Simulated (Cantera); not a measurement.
**Fe + SO2 + CO (metals in furnace atmospheres)**

Input: 1 mol Fe, a varied amount of SO2, 3.9 mol CO, held at 0.0110 bar.

These are equilibrium values from Cantera (NASA tables, ideal gas, pure condensed phases), not measurements of a reactor. Candidate condensed phases: C, Fe, Fe(CO)5, FeO, FeS, FeSO4, FeS2, Fe2O3, Fe2(SO4)3, Fe3O4, S; 25 gas species. Metal and sulfide melt together well below either melting point, which pure phases cannot show. Mutual solubility and eutectic melting of coexisting phases are not modelled. The tables' stoichiometric FeO is somewhat more stable than real wüstite, so its field is too wide. FeO, FeS: taken at fixed stoichiometry. Kinetics and transport are ignored.

Task: Map the stable condensed phases over T = 850, 900, 950, 1000, 1050, 1100, 1150, 1200, 1250 °C and n(SO2) in mol = 0.3, 0.35, 0.41, 0.48, 0.56, 0.65, 0.76, 0.89, 1, 1.2, 1.4, 1.6.

Result: 
```
T in °C \ n(SO2) in mol
          0.3 0.35 0.41 0.48 0.56 0.65 0.76 0.89    1  1.2  1.4  1.6
   1250     A    A    A    A    B    B    B    B    B    B    B    B
   1200     A    A    A    A    B    B    B    B    B    B    B    B
   1150     A    A    A    A    B    B    B    B    B    B    B    B
   1100     A    A    A    A    B    B    B    B    B    C    C    C
   1050     D    A    A    A    B    B    B    B    B    C    C    C
   1000     D    A    A    A    B    B    B    B    B    C    C    C
    950     D    A    A    A    B    B    B    B    B    C    C    C
    900     D    A    A    A    B    B    B    B    B    C    C    C
    850     D    A    A    A    A    B    B    B    B    C    C    C
```
A: Fe + FeO + FeS; B: FeO + FeS; C: FeS; D: Fe + FeS.
